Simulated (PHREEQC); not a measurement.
PHREEQC input (ion-association model, wateq4f.dat):

```
SOLUTION 1
  temp 25
  units mmol/kgw
  pH 7 charge
  S(6) 0.94
  Ag 0.62
  F 3.1
  Na 1.26
END
```

Output (species under 1e-12 mol/kgw left out):

```
Initial solution 1.

-----------------------------Solution composition------------------------------

	Elements           Molality       Moles

	Ag                6.200e-04   6.200e-04
	F                 3.100e-03   3.100e-03
	Na                1.260e-03   1.260e-03
	S(6)              9.400e-04   9.400e-04

----------------------------Description of solution----------------------------

                                       pH  =   2.965      Charge balance
                                       pe  =   4.000
                        Activity of water  =   1.000
                 Ionic strength (mol/kgw)  =   3.874e-03
                       Mass of water (kg)  =   1.000e+00
                 Total alkalinity (eq/kg)  =  -3.100e-03
                       Temperature (°C)  =  25.00
                  Electrical balance (eq)  =  -7.438e-17
 Percent error, 100*(Cat-|An|)/(Cat+|An|)  =  -0.00
                               Iterations  =   7
                                  Total H  = 1.110155e+02
                                  Total O  = 5.550998e+01

----------------------------Distribution of species----------------------------

                                               Log       Log       Log    mole V
   Species          Molality    Activity  Molality  Activity     Gamma  cm³/mol

   H+              1.153e-03   1.084e-03    -2.938    -2.965    -0.027      0.00
   OH-             9.882e-12   9.230e-12   -11.005   -11.035    -0.030     (0)
   H2O             5.551e+01   9.999e-01     1.744    -0.000     0.000     18.07
Ag            6.200e-04
   Ag+             6.107e-04   5.709e-04    -3.214    -3.243    -0.029     (0)
   AgSO4-          7.800e-06   7.291e-06    -5.108    -5.137    -0.029     (0)
   AgF             1.485e-06   1.486e-06    -5.828    -5.828     0.000     (0)
F             3.100e-03
   HF              1.846e-03   1.848e-03    -2.734    -2.733     0.000     (0)
   F-              1.216e-03   1.136e-03    -2.915    -2.945    -0.030     (0)
   H2F2            8.891e-06   8.899e-06    -5.051    -5.051     0.000     (0)
   HF2-            8.625e-06   8.056e-06    -5.064    -5.094    -0.030     (0)
   AgF             1.485e-06   1.486e-06    -5.828    -5.828     0.000     (0)
   NaF             7.669e-07   7.675e-07    -6.115    -6.115     0.000     (0)
Na            1.260e-03
   Na+             1.255e-03   1.174e-03    -2.901    -2.930    -0.029     (0)
   NaSO4-          4.116e-06   3.854e-06    -5.386    -5.414    -0.029     (0)
   NaF             7.669e-07   7.675e-07    -6.115    -6.115     0.000     (0)
S(6)          9.400e-04
   SO4-2           8.542e-04   6.550e-04    -3.068    -3.184    -0.115     (0)
   HSO4-           7.384e-05   6.906e-05    -4.132    -4.161    -0.029     (0)
   AgSO4-          7.800e-06   7.291e-06    -5.108    -5.137    -0.029     (0)
   NaSO4-          4.116e-06   3.854e-06    -5.386    -5.414    -0.029     (0)

------------------------------Saturation indices-------------------------------

  Phase               SI** log IAP   log K(298 K,   1 atm)

  Ag2O            -13.14     -0.56   12.58  Ag2O
  AgF:4H2O         -6.74     -6.19    0.55  AgF:4H2O
  AgMetal           6.27     -7.24  -13.51  Ag
  H2(g)           -13.93    -17.08   -3.15  H2
  H2O(g)           -1.51     -0.00    1.51  H2O
  Mirabilite       -7.93     -9.05   -1.11  Na2SO4:10H2O
  O2(g)           -55.33    -58.22   -2.89  O2
  Thenardite       -8.87     -9.04   -0.18  Na2SO4

**For a gas, SI = log10(fugacity). Fugacity = pressure * phi / 1 atm.
  For ideal gases, phi = 1.
```

No solid was allowed to form. Species that the database lacks are ignored. Rows of some solids may be left out of the saturation table. The pe isn't typed and stays at its default of 4, so the indices of metals, sulfur and redox gases mean little.
